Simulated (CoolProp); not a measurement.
The fluid at 275.65 K and 1.18 MPa is throttled through a valve to 0.713 MPa with no heat exchange. The same conditions are run with several fluids, on thermodynamics alone (safety and materials aside).

The numbers come from the reference Helmholtz-energy equation of state of each fluid (CF3OCH3 (HFE-143m): Akasaka 2012; R21: Platzer 1990; R123: Younglove 1994; propylene: Lemmon 2013; n-perfluorobutane: Gao 2022) in CoolProp. The equations of Platzer and Polt are older, rougher fits.

```
fluid               temperature change (K)  final density (kg/m³)
------------------  ----------------------  ---------------------
CF3OCH3 (HFE-143m)                    +0.1                   1160
R21                                   +0.2                   1420
R123                                  +0.2                   1520
propylene                             +0.1                    542
n-perfluorobutane                     +0.1                   1580
```
